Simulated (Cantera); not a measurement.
Standard-state values (1 bar) from the NASA 1993 polynomials, evaluated with Cantera. Values are per mole of reaction as written; species without (g) are pure solids or liquids, kept so even where they would boil at 1 bar.

BN + 3 H(g) → NH₃(g) + B, with ΔH° = -449.1 kJ and ΔS° = -160.6 J/K at 300 K.

### Question
How far is the shortcut ΔG° ≈ ΔH°(300 K) − T·ΔS°(300 K) from the full temperature-dependent value at 598, 648, 698, 748, 798, 848, 898, 948 K?

### Answer
| T (K) | shortcut (kJ) | full (kJ) | difference (kJ) | difference in log10 K |
|---|---|---|---|---|
| 598 | -353.1 | -349.1 | -3.9 | 0.34 |
| 648 | -345.0 | -339.9 | -5.2 | 0.42 |
| 698 | -337.0 | -330.5 | -6.5 | 0.49 |
| 748 | -329.0 | -321.0 | -8.0 | 0.56 |
| 798 | -321.0 | -311.4 | -9.5 | 0.62 |
| 848 | -312.9 | -301.8 | -11.2 | 0.69 |
| 898 | -304.9 | -292.0 | -12.9 | 0.75 |
| 948 | -296.9 | -282.2 | -14.7 | 0.81 |
The shortcut ignores the heat-capacity change of the reaction.
